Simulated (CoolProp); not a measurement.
Values from CoolProp's reference Helmholtz-energy equation of state, Akasaka 2012.

Q: Give the vapour pressure (MPa), liquid density (kg/m³), vapour density (kg/m³), enthalpy of vaporisation (kJ/kg) of saturated CF3OCH3 (HFE-143m) at 313.1 K.

A: 
```json
[
 {"T (K)": "313.1", "p (MPa)": "0.870", "liquid density (kg/m³)": "1040", "vapour density (kg/m³)": "42.0", "enthalpy of vaporisation (kJ/kg)": "164"}
]
```
